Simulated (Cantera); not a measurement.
**Gas-phase reforming**

A perfectly stirred reactor is fed with CH₄ : H₂O = 1 : 4.5 (molar parts), at 16.0 bar; it is held at 2050 K, and followed from long to short residence time.

Model: GRI-Mech 3.0 (53 species, 325 reactions), integrated in Cantera. The pressure lies above the range GRI-Mech 3.0 was tuned for (to about 10 atm).

```csv
τ (s),x CH₄,x H₂O,x CH₂O,x CH₃,x H₂O₂,x O,x C₂H₄
8.4,2.22e-5,0.443,3.08e-7,3.80e-7,4.23e-10,2.68e-8,6.95e-10
2.4,7.72e-5,0.443,3.26e-7,1.32e-6,4.22e-10,2.67e-8,8.01e-9
0.70,0.000262,0.443,3.86e-7,4.47e-6,4.20e-10,2.65e-8,9.08e-8
0.20,0.000880,0.444,5.89e-7,1.50e-5,4.20e-10,2.65e-8,1.01e-6
0.058,0.00266,0.448,1.19e-6,4.53e-5,4.31e-10,2.68e-8,9.05e-6
0.017,0.00677,0.460,2.74e-6,0.000117,4.67e-10,2.77e-8,5.64e-5
0.0048,0.0146,0.491,6.52e-6,0.000261,5.69e-10,2.93e-8,0.000232
0.0014,0.0258,0.546,1.51e-5,0.000493,8.02e-10,3.19e-8,0.000574
```
x: mole fraction; the columns are a selection and need not sum to one.
